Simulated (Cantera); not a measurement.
Mixture: CH₃OH : O₂ : N₂ = 1 : 1.07 : 5.25 (molar parts), at 10.0 bar, adiabatic and at constant volume. Ignition delay is the time to a rise of 400 K.

Detailed kinetics in Cantera: GRI-Mech 3.0 (53 species, 325 reactions). GRI-Mech 3.0 was tuned for natural gas; its chemistry of methanol as a main component is partial and can be far from experiment.

At T0 = 1250 K, what is the delay, and which 7 reactions control it most (d ln τ / d ln k, from doubling and halving each rate constant)?

The delay is 0.635 ms.
```csv
reaction,d ln τ / d ln k,faster rate
2 OH (+M) <=> H2O2 (+M),-0.30,shortens it
CH2O + HO2 <=> H2O2 + HCO,-0.24,shortens it
CH3 + OH (+M) <=> CH3OH (+M),-0.18,shortens it
CH2(S) + H2O (+M) <=> CH3OH (+M),-0.16,shortens it
H + O2 <=> O + OH,-0.07,shortens it
CH2O + O2 <=> HCO + HO2,-0.06,shortens it
CH3OH + H <=> CH2OH + H2,0.06,lengthens it
```
